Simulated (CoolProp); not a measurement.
A single-stage vapour-compression cycle with the fluid: evaporating at 320.15 K (dew point), condensing at 379.15 K (bubble point), superheat 0 K, subcooling 8 K, compressor efficiency 0.7, no pressure losses. The same conditions are run with several fluids, on thermodynamics alone (safety and materials aside).

Computed with CoolProp (reference Helmholtz-energy equation of state of each fluid (R114: Platzer 1990; acetone: Lemmon 2006; chloromethane (R40): Thol 2014; R236EA: Rui 2013; isobutane: Bücker 2006; propyne: Polt 1992)). The equations of Platzer and Polt are older, rougher fits.

Question: Rank R114, acetone, chloromethane (R40), R236EA, isobutane, propyne by cooling COP, highest first.

Answer: acetone (3.31), chloromethane (R40) (2.93), propyne (2.73), R114 (2.54), R236EA (2.47), isobutane (2.45)

```csv
fluid,pressure ratio,discharge temperature (K),refrigerating effect (kJ/kg),volumetric capacity (kJ/m³)
R114,3.88,379.1,63.2,1880
acetone,5.89,408.1,395,661
chloromethane (R40),3.46,432.6,252,5930
R236EA,4.28,379.1,72.9,1970
isobutane,3.49,379.2,158,2580
propyne,3.55,404.6,278,5280
```

The compression ends wet for: R114; R236EA.
